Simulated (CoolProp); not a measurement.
A single-stage vapour-compression cycle with R1234ze(E): evaporating at 226.15 K (dew point), condensing at 265.15 K (bubble point), superheat 8 K, subcooling 5 K, compressor efficiency 0.75, no pressure losses. Each further row changes one setting.

The numbers come from the reference Helmholtz-energy equation of state, Thol 2016 in CoolProp.

| case | cooling COP | pressure ratio | discharge temperature (K) | refrigerating effect (kJ/kg) | volumetric capacity (kJ/m³) |
|---|---|---|---|---|---|
| as stated | 3.87 | 6.40 | 291.9 | 174 | 258 |
| evaporating temperature 231.15 K | 4.63 | 4.84 | 288.6 | (withheld) | (withheld) |
| condensing temperature 260.15 K | 4.54 | 5.24 | 285.4 | 181 | 267 |
| subcooling 10 K | (withheld) | 6.40 | 291.9 | 181 | 267 |
| superheat 18 K | 3.87 | 6.40 | 302.9 | (withheld) | 258 |
| compressor efficiency 0.65 | 3.35 | 6.40 | (withheld) | 174 | 258 |

Q: Fill in the missing entries.

A: 
- evaporating temperature 231.15 K, refrigerating effect (kJ/kg): 178
- evaporating temperature 231.15 K, volumetric capacity (kJ/m³): 342
- subcooling 10 K, cooling COP: 4.01
- superheat 18 K, refrigerating effect (kJ/kg): 182
- compressor efficiency 0.65, discharge temperature (K): 299.6
